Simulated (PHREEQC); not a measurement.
Part of a PHREEQC output (ion-association model, wateq4f.dat) (species under 1e-09 mol/kgw left out):

```
Initial solution 1.

-----------------------------Solution composition------------------------------

	Elements           Molality       Moles

	Cl                6.604e-01   6.604e-01
	Fe(3)             2.200e-01   2.200e-01
	Na                2.560e-02   2.560e-02
	S(6)              6.900e-03   6.900e-03
	Se(6)             5.900e-03   5.900e-03

----------------------------Description of solution----------------------------

                                       pH  =   1.928      Charge balance
                                       pe  =   4.000
                        Activity of water  =   0.988
                 Ionic strength (mol/kgw)  =   7.427e-01
                       Mass of water (kg)  =   1.000e+00
                 Total alkalinity (eq/kg)  =  -4.404e-01
                       Temperature (°C)  =  20.00
                  Electrical balance (eq)  =  -2.157e-13
 Percent error, 100*(Cat-|An|)/(Cat+|An|)  =  -0.00
                               Iterations  =  12
                                  Total H  = 1.110465e+02
                                  Total O  = 5.557422e+01

----------------------------Distribution of species----------------------------

                                               Log       Log       Log    mole V
   Species          Molality    Activity  Molality  Activity     Gamma  cm³/mol

   H+              1.568e-02   1.181e-02    -1.805    -1.928    -0.123      0.00
   H2O             5.551e+01   9.878e-01     1.744    -0.005     0.000     18.05
Cl            6.604e-01
   Cl-             4.567e-01   2.829e-01    -0.340    -0.548    -0.208     (0)
   FeCl+2          1.155e-01   2.187e-02    -0.937    -1.660    -0.723     (0)
   FeCl2+          4.294e-02   3.247e-02    -1.367    -1.489    -0.121     (0)
   FeCl3           7.740e-04   9.184e-04    -3.111    -3.037     0.074     (0)
Fe(3)         2.200e-01
   FeCl+2          1.155e-01   2.187e-02    -0.937    -1.660    -0.723     (0)
   FeCl2+          4.294e-02   3.247e-02    -1.367    -1.489    -0.121     (0)
   Fe+3            3.853e-02   3.008e-03    -1.414    -2.522    -1.108     (0)
   FeOH+2          6.360e-03   1.204e-03    -2.197    -2.919    -0.723     (0)
   FeSO4+          5.590e-03   3.687e-03    -2.253    -2.433    -0.181     (0)
   Fe2(OH)2+4      4.220e-03   4.815e-05    -2.375    -4.317    -1.943     (0)
   FeCl3           7.740e-04   9.184e-04    -3.111    -3.037     0.074     (0)
   Fe3(OH)4+5      4.799e-04   4.423e-07    -3.319    -6.354    -3.035     (0)
   FeHSO4+2        3.588e-04   1.173e-04    -3.445    -3.931    -0.486     (0)
   Fe(OH)2+        4.092e-05   2.750e-05    -4.388    -4.561    -0.173     (0)
   Fe(SO4)2-       1.309e-05   9.896e-06    -4.883    -5.005    -0.121     (0)
Na            2.560e-02
   Na+             2.558e-02   1.816e-02    -1.592    -1.741    -0.149     (0)
   NaSO4-          1.640e-05   1.102e-05    -4.785    -4.958    -0.173     (0)
S(6)          6.900e-03
   FeSO4+          5.590e-03   3.687e-03    -2.253    -2.433    -0.181     (0)
   SO4-2           7.077e-04   1.251e-04    -3.150    -3.903    -0.753     (0)
   FeHSO4+2        3.588e-04   1.173e-04    -3.445    -3.931    -0.486     (0)
   HSO4-           2.009e-04   1.291e-04    -3.697    -3.889    -0.192     (0)
   NaSO4-          1.640e-05   1.102e-05    -4.785    -4.958    -0.173     (0)
   Fe(SO4)2-       1.309e-05   9.896e-06    -4.883    -5.005    -0.121     (0)
Se(6)         5.900e-03
   SeO4-2          4.906e-03   1.604e-03    -2.309    -2.795    -0.486     (0)
   HSeO4-          9.938e-04   7.514e-04    -3.003    -3.124    -0.121     (0)

------------------------------Saturation indices-------------------------------

  Phase               SI** log IAP   log K(293 K,   1 atm)

  Fe(OH)2.7Cl.3     5.54      2.50   -3.04  Fe(OH)2.7Cl0.3
  Fe(OH)3(a)       -1.65      3.25    4.89  Fe(OH)3
  Goethite          4.07      3.25   -0.82  FeOOH
  H2(g)           -11.86    -14.98   -3.13  H2
  H2O(g)           -1.65     -0.01    1.64  H2O
  Halite           -3.86     -2.29    1.57  NaCl
  Hematite         10.13      6.51   -3.62  Fe2O3
  Jarosite-Na      -0.75     -5.58   -4.83  NaFe3(SO4)2(OH)6
  JarositeH        -1.07     -5.77   -4.70  (H3O)Fe3(SO4)2(OH)6
  Maghemite         0.12      6.51    6.39  Fe2O3
  Mirabilite       -6.09     -7.44   -1.35  Na2SO4:10H2O
  O2(g)           -61.21    -64.06   -2.85  O2
  Thenardite       -7.21     -7.38   -0.17  Na2SO4

**For a gas, SI = log10(fugacity). Fugacity = pressure * phi / 1 atm.
  For ideal gases, phi = 1.
```

What share of the Fe does its main species hold, and what mean charge does dissolved Fe carry?

FeCl+2 holds 53 % of the Fe; over all its species the charge per Fe is 1.94.

This is a speciation only: nothing precipitates in the calculation. The solution is supersaturated, for example in Hematite (slow to form), Goethite (slow to form), so a real one may precipitate; this is no full list. Caution: at this ionic strength the ion-association model is outside its range; a Pitzer model would be the better tool where its parameters exist. Rows of some solids may be left out of the saturation table. The pe isn't typed and stays at its default of 4, so the indices of metals, sulfur and redox gases mean little.
